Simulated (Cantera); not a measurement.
A Cantera script and what it prints.

```python
import numpy as np
import cantera as ct

gas_names = """
    O3 CL TiO O TiOCL2
""".split()
cond_names = """
    Ti4O7(s) Ti4O7(L) TiO(a) TiO(b) TiO(L) Ti3O5(a) Ti3O5(b) Ti3O5(L) TiCL4(L) TiCL2(s)
""".split()


def load(file, names, dense=False):
    # The tables refer to 1 bar. Condensed volumes are neglected.
    table = {s.name: s for s in ct.Species.list_from_file(file)}
    out = []
    for n in names:
        d = dict(table[n].input_data)
        d["thermo"] = dict(d["thermo"], **{"reference-pressure": 1e5})
        if dense:
            d["equation-of-state"] = {"model": "constant-volume", "density": "1e6 g/cm^3"}
        out.append(ct.Species.from_dict(d))
    return out


species = {s.name: s for s in load("nasa_gas.yaml", gas_names) + load("nasa_condensed.yaml", cond_names)}
# Each term lists the table entries of one substance; the one whose range holds T is used.
reactions = {
    '2 Ti4O7 + TiO = 3 Ti3O5':
        [(-2, ['Ti4O7(s)', 'Ti4O7(L)']), (-1, ['TiO(a)', 'TiO(b)', 'TiO(L)']), (3, ['Ti3O5(a)', 'Ti3O5(b)', 'Ti3O5(L)'])],
    '3 TiO + 3 TiCl4 = 6 TiCl2 + O3(g)':
        [(-3, ['TiO(a)', 'TiO(b)', 'TiO(L)']), (-3, ['TiCL4(L)']), (6, ['TiCL2(s)']), (1, ['O3'])],
    '4 Cl(g) + TiO(g) = O(g) + TiCl4':
        [(-4, ['CL']), (-1, ['TiO']), (1, ['O']), (1, ['TiCL4(L)'])],
    '2 TiOCl2(g) + 3 TiO = 2 TiCl2 + Ti3O5':
        [(-2, ['TiOCL2']), (-3, ['TiO(a)', 'TiO(b)', 'TiO(L)']), (2, ['TiCL2(s)']), (1, ['Ti3O5(a)', 'Ti3O5(b)', 'Ti3O5(L)'])],
}


def pick(names, T):
    return next(species[n] for n in names if species[n].thermo.min_temp <= T <= species[n].thermo.max_temp)


results = []
for label, terms in reactions.items():
    print(label)
    print("     T/K   dH/kJ  dS/(J/K)   dG/kJ   log10 K")
    for T in [448, 473, 498, 523, 548]:
        used = [(nu, pick(names, T)) for nu, names in terms]
        dH = sum(nu * s.thermo.h(T) for nu, s in used) / 1e6
        dS = sum(nu * s.thermo.s(T) for nu, s in used) / 1e3
        dG = dH - T * dS / 1e3
        logK = -dG * 1e6 / (ct.gas_constant * T * np.log(10))
        results.append((label, T, dH, dS, dG, logK, [s.name for _, s in used]))
        print(f"{T:8g} {dH:8.1f} {dS:8.1f} {dG:8.1f} {logK:8.2f}")
```

Output:

```
2 Ti4O7 + TiO = 3 Ti3O5
     T/K   dH/kJ  dS/(J/K)   dG/kJ   log10 K
     448    -22.8    -36.5     -6.5     0.76
     473     16.9     51.8     -7.6     0.84
     498     16.6     51.2     -8.9     0.93
     523     16.2     50.4    -10.2     1.02
     548     15.7     49.5    -11.4     1.09
3 TiO + 3 TiCl4 = 6 TiCl2 + O3(g)
     T/K   dH/kJ  dS/(J/K)   dG/kJ   log10 K
     448   1075.8   -135.7   1136.7  -132.53
     473   1073.8   -140.3   1140.1  -125.90
     498   1071.7   -144.5   1143.7  -119.96
     523   1069.7   -148.5   1147.3  -114.59
     548   1067.7   -152.1   1151.1  -109.72
4 Cl(g) + TiO(g) = O(g) + TiCl4
     T/K   dH/kJ  dS/(J/K)   dG/kJ   log10 K
     448  -1087.9   -462.5   -880.7   102.68
     473  -1086.8   -460.1   -869.2    95.98
     498  -1085.8   -458.0   -857.7    89.96
     523  -1084.7   -455.9   -846.3    84.52
     548  -1083.7   -453.9   -834.9    79.58
2 TiOCl2(g) + 3 TiO = 2 TiCl2 + Ti3O5
     T/K   dH/kJ  dS/(J/K)   dG/kJ   log10 K
     448   -765.0   -426.2   -574.1    66.93
     473   -750.8   -394.7   -564.1    62.30
     498   -749.9   -392.8   -554.3    58.14
     523   -749.0   -391.1   -544.5    54.38
     548   -748.1   -389.4   -534.7    50.97
```

Standard-state values (1 bar) from the NASA 1993 polynomials, evaluated with Cantera. TiO: taken at fixed stoichiometry. Condensed species are held in their standard states even where they would react or evaporate.
